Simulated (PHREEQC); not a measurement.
2.1 mol of Pyrite (FeS2) reacts with 1 kg of water holding 0.36 mmol/kgw Na2SO4 at 25 °C by the database's rate law, with log area 0.2 (m² per mol), exponents 0.67, 0.5 (O2) and -0.11 (H+). Oxygen alone is held at its pressure in air (log pO2 = -0.68). No CO2 enters from the air. Only these solids could form: Fe(OH)3(a).

The series has 16 steps of time (s), from 25000 to 400000.

Model: ion-association model, phreeqc.dat, run in PHREEQC.

Task: Which solids form, in which order, and at which step of the series does each first stand?

Result: Fe(OH)3(a) from the start (pH 4.09), last present at time = 200000 s.
